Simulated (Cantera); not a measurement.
Charge: 1 mol Si, 4.2 mol Br2, held at 1.33 mbar.

Method: chemical equilibrium by Gibbs-energy minimisation in Cantera with the NASA 1993 tables (ideal gas, pure condensed phases). Candidate condensed phases: Br2, Si; 9 gas species. Equilibrium is a limit: real reactors are often held back by kinetics, nucleation or transport.

Problem. At 598 K, list the 3 most abundant gas species with their mole fractions, and the condensed phases.

Solution. Br2 0.687, SiBr4 0.312, Br 4.92e-5. Condensed: gas only.
